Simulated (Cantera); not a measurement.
An isothermal, constant-pressure homogeneous reactor starts with 0.238 % C2H4, 0.447 % O2, 99.3 % N2, equivalence ratio 1.6, at 1175 K and 101000 Pa.

Detailed kinetics in Cantera: GRI-Mech 3.0 (53 species, 325 reactions). GRI-Mech 3.0 was tuned for natural gas; its chemistry of ethylene as a main component is partial and can be far from experiment.

Problem. Predict: x(C2H4) at 60.0 s; x(O2) at 60.0 s; x(CO2) at 60.0 s; x(HCN) at 60.0 s.

Solution. 
* **x(C2H4) at 60.0 s**: 5.10e-7 (gas-phase equilibrium <1e-12)
* **x(O2) at 60.0 s**: 5.22e-7 (gas-phase equilibrium <1e-12)
* **x(CO2) at 60.0 s**: 0.00114 (gas-phase equilibrium 0.00194)
* **x(HCN) at 60.0 s**: 9.75e-8 (gas-phase equilibrium 4.82e-10)
